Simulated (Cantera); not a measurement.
A freely propagating, adiabatic, planar premixed flame of C₂H₆ : O₂ : N₂ = 1 : 3.89 : 14.6 (molar parts), unburnt at 523 K and 51000 Pa; mixture-averaged transport, grid criteria slope 0.08 and curve 0.16, no radiation.

Model: GRI-Mech 3.0 (53 species, 325 reactions), integrated in Cantera. Burning velocities carry a grid error of a few per cent, more on coarse grids.

Q: How do the results move with these cheaper or finer settings: unity-Lewis-number transport; multicomponent transport; multicomponent+Soret transport; grid criteria slope 0.5, curve 1; grid criteria slope 0.25, curve 0.5; grid criteria slope 0.03, curve 0.06?

A: 
```json
[
 {"setting": "as above", "laminar burning velocity": "114 cm/s", "thermal thickness": "0.575 mm", "peak x(H₂O₂)": "4.42e-5", "peak x(C₂H₄)": "0.00475", "grid points": "154"},
 {"setting": "unity-Lewis-number transport", "laminar burning velocity": "81.2 cm/s", "thermal thickness": "0.684 mm", "peak x(H₂O₂)": "6.78e-5", "peak x(C₂H₄)": "0.00365", "grid points": "150"},
 {"setting": "multicomponent transport", "laminar burning velocity": "114 cm/s", "thermal thickness": "0.583 mm", "peak x(H₂O₂)": "4.49e-5", "peak x(C₂H₄)": "0.00480", "grid points": "154"},
 {"setting": "multicomponent+Soret transport", "laminar burning velocity": "113 cm/s", "thermal thickness": "0.583 mm", "peak x(H₂O₂)": "4.99e-5", "peak x(C₂H₄)": "0.00485", "grid points": "154"},
 {"setting": "grid criteria slope 0.5, curve 1", "laminar burning velocity": "122 cm/s", "thermal thickness": "0.635 mm", "peak x(H₂O₂)": "4.99e-5", "peak x(C₂H₄)": "0.00473", "grid points": "46"},
 {"setting": "grid criteria slope 0.25, curve 0.5", "laminar burning velocity": "118 cm/s", "thermal thickness": "0.597 mm", "peak x(H₂O₂)": "4.79e-5", "peak x(C₂H₄)": "0.00475", "grid points": "62"},
 {"setting": "grid criteria slope 0.03, curve 0.06", "laminar burning velocity": "112 cm/s", "thermal thickness": "0.570 mm", "peak x(H₂O₂)": "4.29e-5", "peak x(C₂H₄)": "0.00476", "grid points": "369"}
]
```
The base run took around 22 core-seconds (rough).
Unity Lewis numbers drop preferential diffusion, which matters most where H2 and H carry the flame; Soret adds thermal diffusion.
